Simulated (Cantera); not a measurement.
**Stirred combustor or abatement burner**

A perfectly stirred reactor is fed with 9.76 % C2H6, 18.9 % O2, 71.3 % N2, at 6600 Torr; it is adiabatic with a 648 K inlet, and is followed from long to short residence time, starting on the burning branch (τ in s: 0.12, 0.033, 0.0089, 0.0024, 0.00066, 0.00018, 5e-05, 1.4e-05, 3.7e-06).

Cantera simulation using GRI-Mech 3.0 (53 species, 325 reactions); the numbers are that mechanism's predictions, not measurements.

```tsv
τ (s)	T (K)	x C2H6	x O2	x C2H2	x OH	x CH2O	x H2O2
0.12	2017	7.91e-7	4.23e-5	0.000905	2.56e-5	1.19e-6	1.92e-9
0.033	2027	2.95e-6	0.000139	0.00269	3.16e-5	3.02e-6	6.42e-9
0.0089	2038	1.00e-5	0.000442	0.00562	4.32e-5	7.67e-6	2.19e-8
0.0024	2042	3.25e-5	0.00133	0.00882	6.28e-5	1.92e-5	7.41e-8
0.00066	2026	0.000107	0.00364	0.0113	9.16e-5	4.59e-5	2.50e-7
0.00018	1962	0.000421	0.00994	0.0125	0.000121	0.000115	9.15e-7
5.0e-5	648	0.0976	0.189	<1e-12	<1e-12	<1e-12	<1e-12
1.4e-5	648	0.0976	0.189	<1e-12	<1e-12	<1e-12	<1e-12
3.7e-6	648	0.0976	0.189	<1e-12	<1e-12	<1e-12	<1e-12
```
x: mole fraction; the columns are a selection and need not sum to one.
